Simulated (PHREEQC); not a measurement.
Part of a PHREEQC output (ion-association model, phreeqc.dat) (species under 1e-09 mol/kgw left out):

```
Initial solution 1.

-----------------------------Solution composition------------------------------

	Elements           Molality       Moles

	B                 1.600e-02   1.600e-02
	C(4)              2.100e-02   2.100e-02
	Cl                1.800e-03   1.800e-03
	K                 2.280e-02   2.280e-02
	Na                8.000e-03   8.000e-03

----------------------------Description of solution----------------------------

                                       pH  =   8.995      Charge balance
                                       pe  =   4.000
    Specific Conductance (µS/cm,  25°C)  = 2897
                        Density (g/cm³)  =   0.99936
                               Volume (L)  =   1.00405
                        Activity of water  =   0.999
                 Ionic strength (mol/kgw)  =   3.208e-02
                       Mass of water (kg)  =   1.000e+00
                 Total alkalinity (eq/kg)  =   2.900e-02
                       Total CO2 (mol/kg)  =   2.100e-02
                       Temperature (°C)  =  25.00
                  Electrical balance (eq)  =  -4.229e-14
 Percent error, 100*(Cat-|An|)/(Cat+|An|)  =  -0.00
                               Iterations  =   7
                                  Total H  = 1.110734e+02
                                  Total O  = 5.561719e+01

----------------------------Distribution of species----------------------------

                                               Log       Log       Log    mole V
   Species          Molality    Activity  Molality  Activity     Gamma  cm³/mol

   OH-             1.191e-05   1.000e-05    -4.924    -5.000    -0.076     -3.93
   H+              1.160e-09   1.011e-09    -8.936    -8.995    -0.060      0.00
   H2O             5.551e+01   9.988e-01     1.744    -0.001     0.000     18.07
B             1.600e-02
   H3BO3           9.535e-03   9.606e-03    -2.021    -2.017     0.003     39.23
   H2BO3-          6.465e-03   5.470e-03    -2.189    -2.262    -0.073     (0)
C(4)          2.100e-02
   HCO3-           1.934e-02   1.649e-02    -1.714    -1.783    -0.069     24.89
   CO3-2           1.449e-03   7.651e-04    -2.839    -3.116    -0.277     -4.70
   NaCO3-          1.119e-04   9.469e-05    -3.951    -4.024    -0.073     -0.74
   NaHCO3          6.117e-05   6.162e-05    -4.213    -4.210     0.003      1.80
   CO2             3.723e-05   3.751e-05    -4.429    -4.426     0.003     34.43
Cl            1.800e-03
   Cl-             1.800e-03   1.515e-03    -2.745    -2.819    -0.075     18.21
K             2.280e-02
   K+              2.280e-02   1.917e-02    -1.642    -1.717    -0.075      9.13
Na            8.000e-03
   Na+             7.827e-03   6.646e-03    -2.106    -2.177    -0.071     -1.27
   NaCO3-          1.119e-04   9.469e-05    -3.951    -4.024    -0.073     -0.74
   NaHCO3          6.117e-05   6.162e-05    -4.213    -4.210     0.003      1.80

------------------------------Saturation indices-------------------------------

  Phase               SI** log IAP   log K(298 K,   1 atm)

  CO2(g)           -2.96     -4.43   -1.47  CO2
  H2(g)           -26.04    -29.14   -3.10  H2
  H2O(g)           -1.50     -0.00    1.50  H2O
  Halite           -6.57     -5.00    1.57  NaCl
  O2(g)           -31.21    -34.10   -2.89  O2
  Sylvite          -5.44     -4.54    0.90  KCl

**For a gas, SI = log10(fugacity). Fugacity = pressure * phi / 1 atm.
  For ideal gases, phi = 1.
```

**Question.** What share of the Na does its main species hold, and what mean charge does dissolved Na carry?

**Answer.** Na+ holds 98 % of the Na; over all its species the charge per Na is 0.96.

No solid was allowed to form. Species that the database lacks are ignored. Rows of some solids may be left out of the saturation table. The pe isn't typed and stays at its default of 4, so the indices of metals, sulfur and redox gases mean little. The printed conductance leaves out ions that have no diffusion coefficient in the database.
